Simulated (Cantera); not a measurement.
Charge: 1 mol Fe2O3, 1.3 mol H2S, a varied amount of H2O, 0.14 mol O2, held at 1000 Pa.

Points: T (K) = 900, 950, 1000, 1050, 1100, 1150, 1200, 1250, 1300, 1350, 1400, 1450, 1500; n(H2O) (mol) = 0.13, 0.17, 0.21, 0.26, 0.3, 0.35, 0.39, 0.43, 0.48, 0.52, 0.57, 0.61.

Cantera's Mixture.equilibrate('TP', solver="vcs", rtol=1e-11, max_steps=5000) on the NASA tables stopped like this:

```
ERROR: FAILURE its = 5001!

*******************************************************************************
CanteraError thrown by MultiPhase::equilibrate:
VCS solver failed. Return code: -1
*******************************************************************************
```

Problem. What got this run through?

Solution. This is not unique; one that fits is The failure is numerical, not chemical. The same input converged with solver="gibbs", rtol=1e-10, max_steps=50000, and the result passed a check of the equilibrium conditions:
```
    900       0.13  FeS(c) + Fe3O4(s)
    900       0.17  FeS(c) + Fe3O4(s)
    900       0.21  FeS(c) + Fe3O4(s)
    900       0.26  FeS(c) + Fe3O4(s)
    900        0.3  FeS(c) + Fe3O4(s)
    900       0.35  FeS(c) + Fe3O4(s)
    900       0.39  FeS(c) + Fe3O4(s)
    900       0.43  FeS(c) + Fe3O4(s)
    900       0.48  FeS(c) + Fe3O4(s)
    900       0.52  FeS(c) + Fe3O4(s)
    900       0.57  FeS(c) + Fe3O4(s)
    900       0.61  FeS(c) + Fe3O4(s)
    950       0.13  FeS(c) + Fe3O4(s)
    950       0.17  FeS(c) + Fe3O4(s)
    950       0.21  FeS(c) + Fe3O4(s)
    950       0.26  FeS(c) + Fe3O4(s)
    950        0.3  FeS(c) + Fe3O4(s)
    950       0.35  FeS(c) + Fe3O4(s)
    950       0.39  FeS(c) + Fe3O4(s)
    950       0.43  FeS(c) + Fe3O4(s)
    950       0.48  FeS(c) + Fe3O4(s)
    950       0.52  FeS(c) + Fe3O4(s)
    950       0.57  FeS(c) + Fe3O4(s)
    950       0.61  FeS(c) + Fe3O4(s)
   1000       0.13  FeS(c) + Fe3O4(s)
   1000       0.17  FeS(c) + Fe3O4(s)
   1000       0.21  FeS(c) + Fe3O4(s)
   1000       0.26  FeS(c) + Fe3O4(s)
   1000        0.3  FeS(c) + Fe3O4(s)
   1000       0.35  FeS(c) + Fe3O4(s)
   1000       0.39  FeS(c) + Fe3O4(s)
   1000       0.43  FeS(c) + Fe3O4(s)
   1000       0.48  FeS(c) + Fe3O4(s)
   1000       0.52  FeS(c) + Fe3O4(s)
   1000       0.57  FeS(c) + Fe3O4(s)
   1000       0.61  FeS(c) + Fe3O4(s)
   1050       0.13  FeS(c) + Fe3O4(s)
   1050       0.17  FeS(c) + Fe3O4(s)
   1050       0.21  FeS(c) + Fe3O4(s)
   1050       0.26  FeS(c) + Fe3O4(s)
   1050        0.3  FeS(c) + Fe3O4(s)
   1050       0.35  FeS(c) + Fe3O4(s)
   1050       0.39  FeS(c) + Fe3O4(s)
   1050       0.43  FeS(c) + Fe3O4(s)
   1050       0.48  FeS(c) + Fe3O4(s)
   1050       0.52  FeS(c) + Fe3O4(s)
   1050       0.57  FeS(c) + Fe3O4(s)
   1050       0.61  FeS(c) + Fe3O4(s)
   1100       0.13  FeS(c) + Fe3O4(s)
   1100       0.17  FeS(c) + Fe3O4(s)
   1100       0.21  FeS(c) + Fe3O4(s)
   1100       0.26  FeS(c) + Fe3O4(s)
   1100        0.3  FeS(c) + Fe3O4(s)
   1100       0.35  FeS(c) + Fe3O4(s)
   1100       0.39  FeS(c) + Fe3O4(s)
   1100       0.43  FeS(c) + Fe3O4(s)
   1100       0.48  FeS(c) + Fe3O4(s)
   1100       0.52  FeS(c) + Fe3O4(s)
   1100       0.57  FeS(c) + Fe3O4(s)
   1100       0.61  FeS(c) + Fe3O4(s)
   1150       0.13  FeS(c) + Fe3O4(s)
   1150       0.17  FeS(c) + Fe3O4(s)
   1150       0.21  FeS(c) + Fe3O4(s)
   1150       0.26  FeS(c) + Fe3O4(s)
   1150        0.3  FeS(c) + Fe3O4(s)
   1150       0.35  FeS(c) + Fe3O4(s)
   1150       0.39  FeS(c) + Fe3O4(s)
   1150       0.43  FeS(c) + Fe3O4(s)
   1150       0.48  FeS(c) + Fe3O4(s)
   1150       0.52  FeS(c) + Fe3O4(s)
   1150       0.57  FeS(c) + Fe3O4(s)
   1150       0.61  FeS(c) + Fe3O4(s)
   1200       0.13  FeS(c) + Fe3O4(s)
   1200       0.17  FeS(c) + Fe3O4(s)
   1200       0.21  FeS(c) + Fe3O4(s)
   1200       0.26  FeO(s) + FeS(c) + Fe3O4(s)
   1200        0.3  FeO(s) + FeS(c) + Fe3O4(s)
   1200       0.35  FeO(s) + FeS(c) + Fe3O4(s)
   1200       0.39  FeO(s) + FeS(c) + Fe3O4(s)
   1200       0.43  FeO(s) + FeS(c) + Fe3O4(s)
   1200       0.48  FeO(s) + FeS(c) + Fe3O4(s)
   1200       0.52  FeO(s) + FeS(c) + Fe3O4(s)
   1200       0.57  FeO(s) + FeS(c) + Fe3O4(s)
   1200       0.61  FeO(s) + FeS(c) + Fe3O4(s)
   1250       0.13  FeO(s) + FeS(c)
   1250       0.17  FeO(s) + FeS(c)
   1250       0.21  FeO(s) + FeS(c)
   1250       0.26  FeO(s) + FeS(c)
   1250        0.3  FeO(s) + FeS(c)
   1250       0.35  FeO(s) + FeS(c)
   1250       0.39  FeO(s) + FeS(c)
   1250       0.43  FeO(s) + FeS(c)
   1250       0.48  FeO(s) + FeS(c)
   1250       0.52  FeO(s) + FeS(c)
   1250       0.57  FeO(s) + FeS(c)
   1250       0.61  FeO(s) + FeS(c)
   1300       0.13  FeO(s) + FeS(c)
   1300       0.17  FeO(s) + FeS(c)
   1300       0.21  FeO(s) + FeS(c)
   1300       0.26  FeO(s) + FeS(c)
   1300        0.3  FeO(s) + FeS(c)
   1300       0.35  FeO(s) + FeS(c)
   1300       0.39  FeO(s) + FeS(c)
   1300       0.43  FeO(s) + FeS(c)
   1300       0.48  FeO(s) + FeS(c)
   1300       0.52  FeO(s) + FeS(c)
   1300       0.57  FeO(s) + FeS(c)
   1300       0.61  FeO(s) + FeS(c)
   1350       0.13  FeO(s) + FeS(c)
   1350       0.17  FeO(s) + FeS(c)
   1350       0.21  FeO(s) + FeS(c)
   1350       0.26  FeO(s) + FeS(c)
   1350        0.3  FeO(s) + FeS(c)
   1350       0.35  FeO(s) + FeS(c)
   1350       0.39  FeO(s) + FeS(c)
   1350       0.43  FeO(s) + FeS(c)
   1350       0.48  FeO(s) + FeS(c)
   1350       0.52  FeO(s) + FeS(c)
   1350       0.57  FeO(s) + FeS(c)
   1350       0.61  FeO(s) + FeS(c)
   1400       0.13  FeO(s) + FeS(c)
   1400       0.17  FeO(s) + FeS(c)
   1400       0.21  FeO(s) + FeS(c)
   1400       0.26  FeO(s) + FeS(c)
   1400        0.3  FeO(s) + FeS(c)
   1400       0.35  FeO(s) + FeS(c)
   1400       0.39  FeO(s) + FeS(c)
   1400       0.43  FeO(s) + FeS(c)
   1400       0.48  FeO(s) + FeS(c)
   1400       0.52  FeO(s) + FeS(c)
   1400       0.57  FeO(s) + FeS(c)
   1400       0.61  FeO(s) + FeS(c)
```

The gas is ideal and each condensed phase is pure. Metal and sulfide melt together well below either melting point, which pure phases cannot show. Mutual solubility and eutectic melting of coexisting phases are not modelled. The tables' stoichiometric FeO is somewhat more stable than real wüstite, so its field is too wide. FeO, FeS: taken at fixed stoichiometry.
